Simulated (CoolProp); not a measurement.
The fluid at 415.64 K and 0.343 MPa expands adiabatically to 0.0295 MPa with isentropic efficiency 0.85. The same conditions are run with several fluids, on thermodynamics alone (safety and materials aside).

Computed with CoolProp (reference Helmholtz-energy equation of state of each fluid (tetrahydrofuran: Fiedler 2023; n-perfluoropentane: Gao 2022; isopentane: Lemmon 2006; R152A: Outcalt 1996; R124: de Vries 1995)).

```tsv
fluid	work (kJ/kg)	final temperature (K)	final density (kg/m³)
tetrahydrofuran	88.1	348.3	0.740
n-perfluoropentane	…	…	…
isopentane	91.1	368.5	0.699
R152A	…	…	0.706
R124	47.7	356.6	1.36
```

Problem. Fill in the missing entries.

Solution. 
- n-perfluoropentane, work (kJ/kg): 23.4
- n-perfluoropentane, final temperature (K): 388.4
- n-perfluoropentane, final density (kg/m³): 2.65
- R152A, work (kJ/kg): 94.9
- R152A, final temperature (K): 333.4
